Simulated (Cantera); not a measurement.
Stirred combustor or abatement burner

A perfectly stirred reactor is fed with C₃H₈ : O₂ : N₂ : H₂ = 1 : 3.33 : 22.7 : 0.14 (molar parts), at 101000 Pa; it is adiabatic with a 375 K inlet, and is followed from long to short residence time, starting on the burning branch (τ in s: 0.15, 0.074, 0.038, 0.02, 0.01, 0.0051, 0.0026, 0.0013, 0.00069, 0.00035, 0.00018, 9.2e-05).

Detailed kinetics in Cantera: GRI-Mech 3.0 (53 species, 325 reactions). GRI-Mech 3.0 was tuned for natural gas; its chemistry of propane as a main component is partial and can be far from experiment.

```json
[
 {"τ (s)": "0.15", "T (K)": "1533", "x C₃H₈": "1.56e-5", "x O₂": "0.00155", "x C₂H": "2.00e-8", "x CO₂": "0.0392", "x CH₂CO": "6.65e-5", "x H₂O₂": "8.34e-9"},
 {"τ (s)": "0.074", "T (K)": "1522", "x C₃H₈": "2.78e-5", "x O₂": "0.00235", "x C₂H": "2.39e-8", "x CO₂": "0.0374", "x CH₂CO": "8.58e-5", "x H₂O₂": "1.45e-8"},
 {"τ (s)": "0.038", "T (K)": "1505", "x C₃H₈": "4.90e-5", "x O₂": "0.00357", "x C₂H": "2.58e-8", "x CO₂": "0.0349", "x CH₂CO": "0.000111", "x H₂O₂": "2.53e-8"},
 {"τ (s)": "0.020", "T (K)": "1479", "x C₃H₈": "9.03e-5", "x O₂": "0.00560", "x C₂H": "2.33e-8", "x CO₂": "0.0315", "x CH₂CO": "0.000153", "x H₂O₂": "4.81e-8"},
 {"τ (s)": "0.010", "T (K)": "1400", "x C₃H₈": "0.000269", "x O₂": "0.0122", "x C₂H": "8.41e-9", "x CO₂": "0.0238", "x CH₂CO": "0.000333", "x H₂O₂": "2.05e-7"},
 {"τ (s)": "0.0051", "T (K)": "375", "x C₃H₈": "0.0368", "x O₂": "0.123", "x C₂H": "<1e-12", "x CO₂": "<1e-12", "x CH₂CO": "<1e-12", "x H₂O₂": "<1e-12"},
 {"τ (s)": "0.0026", "T (K)": "375", "x C₃H₈": "0.0368", "x O₂": "0.123", "x C₂H": "<1e-12", "x CO₂": "<1e-12", "x CH₂CO": "<1e-12", "x H₂O₂": "<1e-12"},
 {"τ (s)": "0.0013", "T (K)": "375", "x C₃H₈": "0.0368", "x O₂": "0.123", "x C₂H": "<1e-12", "x CO₂": "<1e-12", "x CH₂CO": "<1e-12", "x H₂O₂": "<1e-12"},
 {"τ (s)": "0.00069", "T (K)": "375", "x C₃H₈": "0.0368", "x O₂": "0.123", "x C₂H": "<1e-12", "x CO₂": "<1e-12", "x CH₂CO": "<1e-12", "x H₂O₂": "<1e-12"},
 {"τ (s)": "0.00035", "T (K)": "375", "x C₃H₈": "0.0368", "x O₂": "0.123", "x C₂H": "<1e-12", "x CO₂": "<1e-12", "x CH₂CO": "<1e-12", "x H₂O₂": "<1e-12"},
 {"τ (s)": "0.00018", "T (K)": "375", "x C₃H₈": "0.0368", "x O₂": "0.123", "x C₂H": "<1e-12", "x CO₂": "<1e-12", "x CH₂CO": "<1e-12", "x H₂O₂": "<1e-12"},
 {"τ (s)": "9.2e-5", "T (K)": "375", "x C₃H₈": "0.0368", "x O₂": "0.123", "x C₂H": "<1e-12", "x CO₂": "<1e-12", "x CH₂CO": "<1e-12", "x H₂O₂": "<1e-12"}
]
```
x: mole fraction; the columns are a selection and need not sum to one.
